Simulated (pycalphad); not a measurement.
Al-Cu solution, phase fcc, at 1100 K; mixing quantities and activities refer to the pure elements in the same phase at that temperature, stable or not. Over part of the range this solution is metastable.

All values are pycalphad results on the COST 507 light-alloy database (1999) (1 atm), not direct measurements. The data set is of 1999 and partly superseded.

```
x(Cu)  ΔH mix (kJ/mol)  ΔG mix (kJ/mol)  excess S (J/mol/K)     a(Al)    a(Cu)
-----  ---------------  ---------------  ------------------  --------  -------
0.02             -0.30            -1.20               -0.00     0.983  0.00341
0.05             -0.85            -2.65               -0.01     0.965  0.00601
0.1              -1.97            -4.90               -0.04     0.948  0.00759
0.2              -4.79            -9.23               -0.13     0.918  0.00908
0.3              -7.96           -13.27               -0.25     0.817   0.0127
0.4             -10.98           -16.71               -0.38     0.602   0.0222
0.5                  …                …               -0.50         …        …
0.6             -14.69           -20.21               -0.58     0.124    0.101
0.7             -14.44           -19.38               -0.59    0.0278    0.225
0.8                  …                …               -0.51         …        …
0.9              -7.53           -10.14               -0.32  0.000159    0.771
0.95             -4.15            -5.76               -0.18   1.92e-5    0.912
0.98             -1.75            -2.57               -0.08   3.01e-6    0.974
```

Q: Complete the blanks.

A: 
- 0.5, ΔH mix (kJ/mol): -13.38
- 0.5, ΔG mix (kJ/mol): -19.17
- 0.5, a(Al): 0.332
- 0.5, a(Cu): 0.0455
- 0.8, ΔH mix (kJ/mol): -12.20
- 0.8, ΔG mix (kJ/mol): -16.21
- 0.8, a(Al): 0.00328
- 0.8, a(Cu): 0.456
